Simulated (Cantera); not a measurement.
## Stirred combustor or abatement burner

A perfectly stirred reactor is fed with C₂H₆ : O₂ : N₂ = 1 : 1.94 : 23.3 (molar parts), at 0.280 bar; it is adiabatic with a 525 K inlet, and is followed from long to short residence time, starting on the burning branch (τ in s: 0.36, 0.17, 0.084, 0.04, 0.019, 0.0094, 0.0045, 0.0022, 0.001, 0.0005, 0.00024, 0.00012, 5.6e-05).

Cantera simulation using GRI-Mech 3.0 (53 species, 325 reactions); the numbers are that mechanism's predictions, not measurements.

| τ (s) | T (K) | x C₂H₆ | x O₂ | x O | x CO | x CH₃ |
|---|---|---|---|---|---|---|
| 0.36 | 1102 | 0.00146 | 0.0108 | 3.04e-7 | 0.0440 | 3.77e-5 |
| 0.17 | 525 | 0.0381 | 0.0739 | <1e-12 | <1e-12 | <1e-12 |
| 0.084 | 525 | 0.0381 | 0.0739 | <1e-12 | <1e-12 | <1e-12 |
| 0.040 | 525 | 0.0381 | 0.0739 | <1e-12 | <1e-12 | <1e-12 |
| 0.019 | 525 | 0.0381 | 0.0739 | <1e-12 | <1e-12 | <1e-12 |
| 0.0094 | 525 | 0.0381 | 0.0739 | <1e-12 | <1e-12 | <1e-12 |
| 0.0045 | 525 | 0.0381 | 0.0739 | <1e-12 | <1e-12 | <1e-12 |
| 0.0022 | 525 | 0.0381 | 0.0739 | <1e-12 | <1e-12 | <1e-12 |
| 0.0010 | 525 | 0.0381 | 0.0739 | <1e-12 | <1e-12 | <1e-12 |
| 0.00050 | 525 | 0.0381 | 0.0739 | <1e-12 | <1e-12 | <1e-12 |
| 0.00024 | 525 | 0.0381 | 0.0739 | <1e-12 | <1e-12 | <1e-12 |
| 0.00012 | 525 | 0.0381 | 0.0739 | <1e-12 | <1e-12 | <1e-12 |
| 5.6e-5 | 525 | 0.0381 | 0.0739 | <1e-12 | <1e-12 | <1e-12 |
x: mole fraction; the columns are a selection and need not sum to one.
